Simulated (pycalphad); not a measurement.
All values are pycalphad results on the COST 507 light-alloy database (1999) (1 atm), not direct measurements. The database dates from 1999; later assessments differ in places, in temperatures and in the compounds included. The system is extrapolated from its subsystems; higher-order compounds may be missing. Amounts are mole fractions of atoms.

Question: Give the equilibrium state of Ti-7.57Fe-5.51Si (at.%) at 1410 K.

Answer: BCC_A2, fraction 0.936, with 8.1 Fe, 3.4 Si at.%; SI3TI5, fraction 0.064, with no Fe, 36.4 Si at.%.

Question: Give the equilibrium state of Ti-7.57Fe-5.51Si (at.%) at 810 K.

Answer: HCP_A3, fraction 0.639, with 0.04 Fe, 0.38 Si at.%; SITI3, fraction 0.211, with no Fe, 25.0 Si at.%; FETI, fraction 0.151, with 50.0 Fe, no Si at.%.

Database names, with the compositions (at.%) that they take in these runs: SI3TI5: Ti 63 Si 36; SITI3: Ti 75 Si 25; FETI: Ti 50 Fe 50. BCC_A2 is bcc; HCP_A3 is hcp. An entry "none" or "no" means that the model of the phase leaves that element out.
